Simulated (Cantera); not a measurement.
## Adiabatic ignition

An adiabatic, constant-pressure homogeneous reactor starts with 6.54 % C2H4, 19.6 % O2, 73.9 % N2, equivalence ratio 1.0, at 1298 K and 0.987 atm.

Model: GRI-Mech 3.0 (53 species, 325 reactions), integrated in Cantera. GRI-Mech 3.0 was tuned for natural gas; its chemistry of ethylene as a main component is partial and can be far from experiment.

```
t (s)     T (K)  x C2H4    x O2     x CH3    x CH2O      x NO
--------  -----  ------  ------  --------  --------  --------
5.00e-6    1298  0.0654   0.196  5.81e-11  3.51e-11    <1e-12
1.83e-5    1298  0.0654   0.196   1.76e-9   1.00e-9    <1e-12
6.72e-5    1298  0.0653   0.196   5.15e-6   3.04e-6    <1e-12
0.000247   2569  <1e-12  0.0312    <1e-12  2.44e-10  0.000407
0.000904   2750  <1e-12  0.0254    <1e-12  2.54e-10   0.00355
0.00332    2745  <1e-12  0.0231    <1e-12  2.60e-10   0.00923
0.0122     2743  <1e-12  0.0226    <1e-12  2.61e-10    0.0105
0.0446     2743  <1e-12  0.0226    <1e-12  2.61e-10    0.0105
0.164      2743  <1e-12  0.0226    <1e-12  2.61e-10    0.0105
0.600      2743  <1e-12  0.0226    <1e-12  2.61e-10    0.0105
```
x: mole fraction; the columns are a selection and need not sum to one.

* **time of steepest temperature rise**: 0.113 ms
* **temperature at 0.600 s**: 2743 K
* **equilibrium temperature**: 2743 K
* **x(C2H4) at 0.600 s**: <1e-12 (gas-phase equilibrium <1e-12)
* **x(O2) at 0.600 s**: 0.0226 (gas-phase equilibrium 0.0226)
* **x(CH3) at 0.600 s**: <1e-12 (gas-phase equilibrium <1e-12)
